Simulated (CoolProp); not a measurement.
CF3OCH3 (HFE-143m) along the isobar 0.735 MPa: fugacity coefficient from the reference equation and from simpler models built on Tc = 104.8 °C, pc = 3.645 MPa, ω = 0.289; each cubic takes its own stable root.

Computed with CoolProp (reference Helmholtz-energy equation of state, Akasaka 2012).

| T (°C) | phase | reference | van der Waals | Redlich-Kwong | Soave-Redlich-Kwong |
|---|---|---|---|---|---|
| 13.65 | liquid | (withheld) | 0.8855 | 0.7309 | 0.5143 |
| 23.15 | liquid | 0.6475 | 0.8939 | 0.8652 | 0.6712 |
| 32.75 | liquid | 0.8257 | 0.9015 | 0.8766 | 0.8572 |
| 42.25 | gas | 0.8597 | 0.9083 | 0.8867 | (withheld) |
| 51.75 | gas | 0.8740 | 0.9145 | 0.8957 | 0.8887 |
| 61.25 | gas | 0.8863 | 0.9201 | 0.9038 | 0.8984 |
| 70.75 | gas | 0.8971 | 0.9252 | 0.9111 | 0.9072 |
| 80.25 | gas | 0.9066 | 0.9299 | 0.9177 | 0.9150 |
| 89.75 | gas | 0.9150 | 0.9343 | 0.9237 | 0.9222 |
| 99.25 | gas | 0.9225 | 0.9382 | 0.9292 | 0.9286 |
| 108.85 | gas | 0.9292 | 0.9419 | 0.9342 | 0.9346 |
| 118.35 | gas | 0.9351 | 0.9453 | (withheld) | 0.9399 |
| 127.85 | gas | 0.9405 | 0.9484 | 0.9429 | 0.9448 |
| 137.35 | gas | 0.9453 | 0.9513 | 0.9467 | 0.9492 |
| 146.85 | gas | 0.9497 | 0.9540 | 0.9501 | 0.9533 |

Q: Fill in the missing entries.

A: 
- 13.65, reference: 0.4975
- 42.25, Soave-Redlich-Kwong: 0.8779
- 118.35, Redlich-Kwong: 0.9387

At some of these states van der Waals, Redlich-Kwong gives the other phase, because its saturation line lies elsewhere.
